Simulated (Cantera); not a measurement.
An isothermal, constant-pressure homogeneous reactor starts with 55.2 % CH4, 38.1 % CO2, 6.63 % H2, at 1923 K and 1.68 atm.

Detailed kinetics in Cantera: GRI-Mech 3.0 (53 species, 325 reactions).

One state of this run: x CH4 = 0.00378; x CO2 = 0.000182; x H2 = 0.556; x CH2O = 1.55e-7; x CO = 0.395; x H2O2 = <1e-12; x O = 4.10e-11. x: mole fraction; the columns are a selection and need not sum to one.

### Question
Which value of t (s) does it belong to?
(A) 0.000721
(B) 0.0849
(C) 0.416
(D) 0.0173

### Answer
C, 0.416
